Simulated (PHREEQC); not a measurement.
Synthetic water in mmol/kgw, 25 °C, pH 8.05, pe 10.2: Na 80.6; K 17.6; Ca 10.7; Mg 25.4; Cl 130; S(6) 15.6; Alkalinity (meq/kgw) 0.254; F 0.157; Li 0.0179; Ba 0.02; Cu(2) 0.0566; Sr 0.0446.

Valence states are taken as typed.

Computed with PHREEQC (ion-association model, wateq4f.dat).

Precipitation was switched off in this run.

**Question.** Estimate the ionic strength, charge-balance error.

**Answer.** ionic strength 0.192 mol/kgw; charge-balance error 3.0 %.

**Question.** In which forms is Ba present?

**Answer.** Ba+2 73 %, BaSO4 27 % of the Ba.

Saturation is exceeded, for instance for Barite, Atacamite; the values hold only as long as no solid forms. Complexes and solids missing from the database can't appear. The database's constant for dissolved Cu(OH)2 is higher than later reviews accept.
